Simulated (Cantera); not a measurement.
A perfectly stirred reactor is fed with C2H6 : O2 : N2 = 1 : 4.55 : 17.1 (molar parts), equivalence ratio 0.77, at 10.0 bar; it is adiabatic with a 725 K inlet, and is followed from long to short residence time, starting on the burning branch (τ in s: 0.36, 0.088, 0.022, 0.0052, 0.0013, 0.00031, 7.6e-05, 1.8e-05, 4.5e-06).

Model: GRI-Mech 3.0 (53 species, 325 reactions), integrated in Cantera.

```
quantity                                                                      before                               after
------------------------------------------------  ----------------------------------  ----------------------------------
blow-out, bracketed by the residence times tried  burning at 18.0 µs, out at 4.50 µs  burning at 76.0 µs, out at 18.0 µs
x(C2H6) at τ = 0.360 s                                                       8.42e-9                             9.72e-8
x(O2) at τ = 0.360 s                                                          0.0422                             2.03e-5
x(OH) at τ = 0.360 s                                                         0.00307                             6.46e-5
x(H2O) at τ = 0.360 s                                                          0.127                               0.114
x(N2O) at τ = 0.360 s                                                        1.15e-6                             4.22e-9
x(C2H6) at τ = 1.30 ms                                                       1.99e-6                             1.72e-5
x(O2) at τ = 1.30 ms                                                          0.0457                             0.00139
x(OH) at τ = 1.30 ms                                                         0.00390                            0.000271
x(H2O) at τ = 1.30 ms                                                          0.126                               0.114
x(N2O) at τ = 1.30 ms                                                        1.50e-6                             1.09e-7
```

Q: What was changed between the two runs?
A) pressure from 10.0 bar to 1.00 bar
B) O2 4.55 to 6.1 parts
C) O2 4.55 to 6.5 parts
D) O2 4.55 to 2.8 parts

A: D, O2 4.55 to 2.8 parts
